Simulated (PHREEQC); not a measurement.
Part of a PHREEQC output (ion-association model, phreeqc.dat) (species under 1e-09 mol/kgw left out):

```
Initial solution 1.

-----------------------------Solution composition------------------------------

	Elements           Molality       Moles

	K                 5.970e-02   5.970e-02
	N(-3)             1.400e-01   1.400e-01
	P                 7.700e-03   7.700e-03
	S(6)              2.600e-02   2.600e-02

----------------------------Description of solution----------------------------

                                       pH  =  11.066      Charge balance
                                       pe  =   4.000
    Specific Conductance (µS/cm,  10°C)  = 4972
                        Density (g/cm³)  =   1.00350
                               Volume (L)  =   1.00445
                        Activity of water  =   0.996
                 Ionic strength (mol/kgw)  =   9.697e-02
                       Mass of water (kg)  =   1.000e+00
                 Total alkalinity (eq/kg)  =   1.400e-01
                       Temperature (°C)  =  10.00
                  Electrical balance (eq)  =  -4.377e-11
 Percent error, 100*(Cat-|An|)/(Cat+|An|)  =  -0.00
                               Iterations  =   9
                                  Total H  = 1.114487e+02
                                  Total O  = 5.564146e+01

----------------------------Distribution of species----------------------------

                                               Log       Log       Log    mole V
   Species          Molality    Activity  Molality  Activity     Gamma  cm³/mol

   OH-             4.435e-04   3.408e-04    -3.353    -3.467    -0.114     -4.68
   H2O             5.551e+01   9.961e-01     1.744    -0.002     0.000     18.02
K             5.970e-02
   K+              5.687e-02   4.385e-02    -1.245    -1.358    -0.113      8.61
   KSO4-           2.556e-03   2.029e-03    -2.593    -2.693    -0.100     33.76
   KHPO4-          2.708e-04   2.151e-04    -3.567    -3.667    -0.100     39.72
N(-3)         1.400e-01
   NH3             1.309e-01   1.339e-01    -0.883    -0.873     0.010     23.51
   NH4+            8.211e-03   6.177e-03    -2.086    -2.209    -0.124     17.49
   NH4SO4-         8.766e-04   6.904e-04    -3.057    -3.161    -0.104     32.57
P             7.700e-03
   HPO4-2          6.484e-03   2.515e-03    -2.188    -2.599    -0.411      7.93
   PO4-3           9.448e-04   9.618e-05    -3.025    -4.017    -0.992    -20.07
   KHPO4-          2.708e-04   2.151e-04    -3.567    -3.667    -0.100     39.72
   H2PO4-          4.792e-07   3.805e-07    -6.320    -6.420    -0.100     33.84
S(6)          2.600e-02
   SO4-2           2.257e-02   8.676e-03    -1.647    -2.062    -0.415     12.66
   KSO4-           2.556e-03   2.029e-03    -2.593    -2.693    -0.100     33.76
   NH4SO4-         8.766e-04   6.904e-04    -3.057    -3.161    -0.104     32.57

------------------------------Saturation indices-------------------------------

  Phase               SI** log IAP   log K(283 K,   1 atm)

  H2(g)           -30.16    -33.21   -3.05  H2
  H2O(g)           -1.91     -0.00    1.91  H2O
  NH3(g)           -3.00     -0.87    2.13  NH3
  O2(g)           -28.29    -31.05   -2.77  O2

**For a gas, SI = log10(fugacity). Fugacity = pressure * phi / 1 atm.
  For ideal gases, phi = 1.
```

Question: What share of the K does its main species hold, and what mean charge does dissolved K carry?

Answer: K+ holds 95 % of the K; over all its species the charge per K is 0.91.

No solid was allowed to form. At this temperature some constants are extrapolated from 25 °C, and those without enthalpy data are left unchanged. Rows of some solids may be left out of the saturation table. The pe isn't typed and stays at its default of 4, so the indices of metals, sulfur and redox gases mean little. Solids whose constants lack an enthalpy keep their 25 °C log K in the table.
